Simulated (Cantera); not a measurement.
Standard-state values (1 bar) from the NASA 1993 polynomials, evaluated with Cantera. Values are per mole of reaction as written; species without (g) are pure solids or liquids, kept so even where they would boil at 1 bar.

TiCl₄(g) = TiCl₂ + Cl₂(g), with ΔH° = 247.7 kJ and ΔS° = -44.5 J/K at 300 K.

Problem. How far is the shortcut ΔG° ≈ ΔH°(300 K) − T·ΔS°(300 K) from the full temperature-dependent value at 448, 498, 548, 598, 648, 698 K?

Solution. 
```csv
T (K),shortcut (kJ),full (kJ),difference (kJ),difference in log10 K
448,267.6,267.4,0.3,-0.03
498,269.8,269.4,0.5,-0.05
548,272.1,271.4,0.7,-0.07
598,274.3,273.3,1.0,-0.08
648,276.5,275.2,1.3,-0.10
698,278.7,277.1,1.7,-0.12
```
The shortcut ignores the heat-capacity change of the reaction.
